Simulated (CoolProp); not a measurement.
The fluid at 375.74 K and 0.283 MPa is throttled through a valve to 0.167 MPa with no heat exchange. The same conditions are run with several fluids, on thermodynamics alone (safety and materials aside).

Computed with CoolProp (reference Helmholtz-energy equation of state of each fluid (n-perfluorohexane: Gao 2022; CF4 (R14): Platzer 1990; hydrogen chloride: Thol 2018; R1234ze(Z): Akasaka 2019; R1233zd(E): Akasaka 2022)). The equations of Platzer and Polt are older, rougher fits.

```
fluid              temperature change (K)  final density (kg/m³)
-----------------  ----------------------  ---------------------
n-perfluorohexane                    -1.8                   19.5
CF4 (R14)                            -0.4                   4.72
hydrogen chloride                    -1.1                   1.96
R1234ze(Z)                           -2.0                   6.31
R1233zd(E)                           -1.8                   7.22
```
